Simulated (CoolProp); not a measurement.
A single-stage vapour-compression cycle with the fluid: evaporating at 294.15 K (dew point), condensing at 335.15 K (bubble point), superheat 0 K, subcooling 8 K, compressor efficiency 0.9, no pressure losses. The same conditions are run with several fluids, on thermodynamics alone (safety and materials aside).

Computed with CoolProp (reference Helmholtz-energy equation of state of each fluid (chloromethane (R40): Thol 2014; diethyl ether: Thol 2014; R410A: Lemmon 2003; R245fa: Akasaka 2015; R11: Jacobsen 1992; hydrogen sulfide: Lemmon 2006)). Blends and air are pseudo-pure fits.

Question: Rank chloromethane (R40), diethyl ether, R410A, R245fa, R11, hydrogen sulfide by cooling COP, highest first.

Answer: R11 (5.93), diethyl ether (5.78), chloromethane (R40) (5.71), R245fa (5.68), hydrogen sulfide (5.20), R410A (4.69)

| fluid | pressure ratio | discharge temperature (K) | refrigerating effect (kJ/kg) | volumetric capacity (kJ/m³) |
|---|---|---|---|---|
| chloromethane (R40) | 2.91 | 371.0 | 324 | 3810 |
| diethyl ether | 4.01 | 335.2 | 291 | 558 |
| R410A | 2.71 | 353.8 | 134 | 7820 |
| R245fa | 3.83 | 335.2 | 149 | 1100 |
| R11 | 3.60 | 342.9 | 153 | 817 |
| hydrogen sulfide | 2.48 | 377.5 | 347 | 10600 |

The compression ends wet for: diethyl ether; R245fa.
